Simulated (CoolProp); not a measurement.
A single-stage vapour-compression cycle with the fluid: evaporating at 268.15 K (dew point), condensing at 288.15 K (bubble point), superheat 2 K, subcooling 5 K, compressor efficiency 0.6, no pressure losses. The same conditions are run with several fluids, on thermodynamics alone (safety and materials aside).

The numbers come from the reference Helmholtz-energy equation of state of each fluid (R13: Platzer 1990; sulfur dioxide: Gao 2016; cis-2-butene: Lemmon 2005; R1234ze(E): Thol 2016; R236EA: Rui 2013; CH3F (R41): Lemmon 2006) in CoolProp. The equations of Platzer and Polt are older, rougher fits.

```csv
fluid,cooling COP,pressure ratio,discharge temperature (K),refrigerating effect (kJ/kg),volumetric capacity (kJ/m³)
R13,6.26,1.64,301.1,78.9,(withheld)
sulfur dioxide,7.57,2.20,347.1,(withheld),1360
cis-2-butene,7.76,2.13,307.6,(withheld),(withheld)
R1234ze(E),7.64,2.03,299.2,169,1640
R236EA,7.69,2.28,296.1,(withheld),675
CH3F (R41),6.83,1.69,(withheld),313,(withheld)
```

Q: Complete the blanks.

A: 
- R13, volumetric capacity (kJ/m³): 8860
- sulfur dioxide, refrigerating effect (kJ/kg): 366
- cis-2-butene, refrigerating effect (kJ/kg): 393
- cis-2-butene, volumetric capacity (kJ/m³): 727
- R236EA, refrigerating effect (kJ/kg): 154
- CH3F (R41), discharge temperature (K): 315.5
- CH3F (R41), volumetric capacity (kJ/m³): 11200
